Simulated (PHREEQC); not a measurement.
PHREEQC input (ion-association model, phreeqc.dat):

```
SOLUTION 1
  temp 25
  units mol/kgw
  pH 7 charge
  S(6) 0.0097
  Na 0.015
  Mn(2) 0.0022
END
```

Output (species under 1e-12 mol/kgw left out):

```
Initial solution 1.

-----------------------------Solution composition------------------------------

	Elements           Molality       Moles

	Mn(2)             2.200e-03   2.200e-03
	Na                1.500e-02   1.500e-02
	S(6)              9.700e-03   9.700e-03

----------------------------Description of solution----------------------------

                                       pH  =   6.828      Charge balance
                                       pe  =   4.000
    Specific Conductance (µS/cm,  25°C)  = 1907
                        Density (g/cm³)  =   0.99833
                               Volume (L)  =   1.00307
                        Activity of water  =   1.000
                 Ionic strength (mol/kgw)  =   2.785e-02
                       Mass of water (kg)  =   1.000e+00
                 Total alkalinity (eq/kg)  =   2.624e-18
                       Temperature (°C)  =  25.00
                  Electrical balance (eq)  =  -5.253e-15
 Percent error, 100*(Cat-|An|)/(Cat+|An|)  =  -0.00
                               Iterations  =   4
                                  Total H  = 1.110124e+02
                                  Total O  = 5.554502e+01

----------------------------Distribution of species----------------------------

                                               Log       Log       Log    mole V
   Species          Molality    Activity  Molality  Activity     Gamma  cm³/mol

   H+              1.696e-07   1.487e-07    -6.771    -6.828    -0.057      0.00
   OH-             8.018e-08   6.802e-08    -7.096    -7.167    -0.071     -3.95
   H2O             5.551e+01   9.996e-01     1.744    -0.000     0.000     18.07
Mn(2)         2.200e-03
   Mn+2            1.509e-03   8.366e-04    -2.821    -3.077    -0.256    -19.17
   MnSO4           6.907e-04   6.951e-04    -3.161    -3.158     0.003     22.54
   MnOH+           1.686e-07   1.445e-07    -6.773    -6.840    -0.067     (0)
Na            1.500e-02
   Na+             1.466e-02   1.255e-02    -1.834    -1.901    -0.067     -1.29
   NaSO4-          3.420e-04   2.940e-04    -3.466    -3.532    -0.066     14.93
S(6)          9.700e-03
   SO4-2           8.667e-03   4.672e-03    -2.062    -2.330    -0.268     15.02
   MnSO4           6.907e-04   6.951e-04    -3.161    -3.158     0.003     22.54
   NaSO4-          3.420e-04   2.940e-04    -3.466    -3.532    -0.066     14.93
   HSO4-           7.914e-08   6.757e-08    -7.102    -7.170    -0.069     40.40

------------------------------Saturation indices-------------------------------

  Phase               SI** log IAP   log K(298 K,   1 atm)

  H2(g)           -21.70    -24.81   -3.10  H2
  H2O(g)           -1.50     -0.00    1.50  H2O
  Hausmannite      -7.64     53.39   61.03  Mn3O4
  Manganite        -3.94     21.40   25.34  MnOOH
  O2(g)           -39.88    -42.77   -2.89  O2
  Pyrochroite      -4.62     10.58   15.20  Mn(OH)2
  Pyrolusite       -9.15     32.23   41.38  MnO2:H2O

**For a gas, SI = log10(fugacity). Fugacity = pressure * phi / 1 atm.
  For ideal gases, phi = 1.
```

No solid was allowed to form. Rows of some solids may be left out of the saturation table. The pe isn't typed and stays at its default of 4, so the indices of metals, sulfur and redox gases mean little.
